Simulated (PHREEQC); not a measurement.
Solution (25 °C): 0.73 mol/kgw NaBr, 1.3 mol/kgw SrCl2 and 0.15 mol/kgw MgCl2. Closed to the air; pH follows from the charge balance.

Model: Pitzer model, pitzer.dat, run in PHREEQC.

Each row changes one thing in this solution. Precipitation was switched off in this run.

```csv
case,MgOH+ (mol/kgw),SI of Halite (NaCl),SI of Bischofite (MgCl2:6H2O)
as made,3.72e-7,-1.39,-5.15
0.043 mol/kgw K2SO4 added,4.56e-7,-1.39,-5.15
MgCl2 from 0.15 to 0.3 mol/kgw,5.71e-7,-1.29,-4.67
SrCl2 replaced by NaCl at the same molality,2.86e-7,-1.37,-5.94
SrCl2 from 1.3 to 1.43 mol/kgw,3.93e-7,-1.31,-5.01
SrCl2 from 1.3 to 1.95 mol/kgw,4.97e-7,-1.05,-4.51
diluted 10-fold with water,5.00e-8,-3.59,-8.44
NaBr from 0.73 to 1.09 mol/kgw,4.13e-7,-1.17,-5.05
```

Complexes and solids missing from the database can't appear. Some of these states are supersaturated (in Celestite, for instance).
